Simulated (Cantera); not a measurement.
Cantera run:

```python
import numpy as np
import cantera as ct

gas_names = """
    SO3 SO2 O3 Na
""".split()
cond_names = """
    Na2S(1) Na2S(2) Na2S(L) Na(cr) Na(L) Na2SO4(V) Na2SO4(IV) Na2SO4(I) Na2SO4(L) S(cr1) S(cr2) S(L)
""".split()


def load(file, names, dense=False):
    # The tables refer to 1 bar. Condensed volumes are neglected.
    table = {s.name: s for s in ct.Species.list_from_file(file)}
    out = []
    for n in names:
        d = dict(table[n].input_data)
        d["thermo"] = dict(d["thermo"], **{"reference-pressure": 1e5})
        if dense:
            d["equation-of-state"] = {"model": "constant-volume", "density": "1e6 g/cm^3"}
        out.append(ct.Species.from_dict(d))
    return out


species = {s.name: s for s in load("nasa_gas.yaml", gas_names) + load("nasa_condensed.yaml", cond_names)}
# Each term lists the table entries of one substance; the one whose range holds T is used.
reactions = {
    'Na2S + 2 SO3(g) = 2 Na + 3 SO2(g)':
        [(-1, ['Na2S(1)', 'Na2S(2)', 'Na2S(L)']), (-2, ['SO3']), (2, ['Na(cr)', 'Na(L)']), (3, ['SO2'])],
    '3 SO3(g) + O3(g) + 6 Na(g) = 3 Na2SO4':
        [(-3, ['SO3']), (-1, ['O3']), (-6, ['Na']), (3, ['Na2SO4(V)', 'Na2SO4(IV)', 'Na2SO4(I)', 'Na2SO4(L)'])],
    '2 Na + S = Na2S':
        [(-2, ['Na(cr)', 'Na(L)']), (-1, ['S(cr1)', 'S(cr2)', 'S(L)']), (1, ['Na2S(1)', 'Na2S(2)', 'Na2S(L)'])],
}


def pick(names, T):
    return next(species[n] for n in names if species[n].thermo.min_temp <= T <= species[n].thermo.max_temp)


results = []
for label, terms in reactions.items():
    print(label)
    print("     T/K   dH/kJ  dS/(J/K)   dG/kJ   log10 K")
    for T in [523, 548, 573, 598, 623, 648, 673, 698, 723, 748, 773]:
        used = [(nu, pick(names, T)) for nu, names in terms]
        dH = sum(nu * s.thermo.h(T) for nu, s in used) / 1e6
        dS = sum(nu * s.thermo.s(T) for nu, s in used) / 1e3
        dG = dH - T * dS / 1e3
        logK = -dG * 1e6 / (ct.gas_constant * T * np.log(10))
        results.append((label, T, dH, dS, dG, logK, [s.name for _, s in used]))
        print(f"{T:8g} {dH:8.1f} {dS:8.1f} {dG:8.1f} {logK:8.2f}")
```

It prints:

```
Na2S + 2 SO3(g) = 2 Na + 3 SO2(g)
     T/K   dH/kJ  dS/(J/K)   dG/kJ   log10 K
     523    270.5    247.1    141.3   -14.11
     548    270.2    246.5    135.1   -12.88
     573    269.9    245.9    129.0   -11.76
     598    269.5    245.3    122.8   -10.73
     623    269.1    244.7    116.7    -9.78
     648    268.7    244.0    110.6    -8.91
     673    268.3    243.4    104.5    -8.11
     698    267.9    242.7     98.4    -7.37
     723    267.4    242.1     92.4    -6.67
     748    266.9    241.5     86.3    -6.03
     773    266.4    240.8     80.3    -5.43
3 SO3(g) + O3(g) + 6 Na(g) = 3 Na2SO4
     T/K   dH/kJ  dS/(J/K)   dG/kJ   log10 K
     523  -3706.5  -1364.6  -2992.8   298.90
     548  -3702.8  -1357.7  -2958.8   282.02
     573  -3699.1  -1351.1  -2924.9   266.63
     598  -3695.4  -1344.7  -2891.3   252.54
     623  -3691.7  -1338.6  -2857.7   239.60
     648  -3687.9  -1332.7  -2824.3   227.66
     673  -3684.1  -1326.9  -2791.1   216.62
     698  -3680.3  -1321.4  -2758.0   206.39
     723  -3676.4  -1315.9  -2725.0   196.87
     748  -3672.4  -1310.5  -2692.2   188.00
     773  -3668.4  -1305.3  -2659.5   179.71
2 Na + S = Na2S
     T/K   dH/kJ  dS/(J/K)   dG/kJ   log10 K
     523   -375.6    -62.7   -342.8    34.24
     548   -375.9    -63.3   -341.2    32.52
     573   -376.2    -63.9   -339.6    30.96
     598   -376.5    -64.3   -338.0    29.53
     623   -376.6    -64.6   -336.4    28.21
     648   -376.8    -64.8   -334.8    26.99
     673   -376.9    -64.9   -333.2    25.86
     698   -376.9    -64.9   -331.6    24.81
     723   -376.9    -64.9   -329.9    23.84
     748   -376.9    -64.9   -328.3    22.93
     773   -376.9    -64.9   -326.7    22.08
```

Cantera with NASA thermochemical tables; ideal gases at 1 bar, condensed phases pure. Condensed species are held in their standard states even where they would react or evaporate.
